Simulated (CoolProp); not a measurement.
Vapour-liquid equilibrium of R125 (1) + CF3OCH3 (HFE-143m) (2) at 0.947 MPa; x and y are mole fractions of (1).

Model: multi-fluid Helmholtz-energy mixture model, Lemmon 2005 and Akasaka 2012; pair parameters Bell 2016, in CoolProp.

```
x      bubble temperature (K)  y at the bubble point  dew temperature at overall composition x (K)  liquid density (mol/L)
-----  ----------------------  ---------------------  --------------------------------------------  ----------------------
0.05                    314.4                  0.086                                         315.2                   10.30
0.125                   311.5                  0.206                                         313.5                   10.35
0.2                     308.6                  0.317                                         311.6                   10.39
0.275                   305.9                  0.417                                         309.7                   10.43
0.35                    303.2                  0.508                                         307.7                   10.46
0.425                   300.7                  0.589                                         305.7                   10.49
0.5                     298.2                  0.663                                         303.5                   10.52
0.575                   295.9                  0.729                                         301.1                   10.53
0.65                    293.7                  0.789                                         298.7                   10.54
0.725                   291.6                  0.843                                         296.1                   10.55
0.8                     289.5                  0.891                                         293.3                   10.55
0.875                   287.6                  0.935                                         290.2                   10.55
0.95                    285.8                  0.975                                         286.9                   10.54
```

No azeotrope shows between x = 0.05 and 0.95.

Pair parameters are fitted to limited data, so mixtures are less certain than the pure fluids.
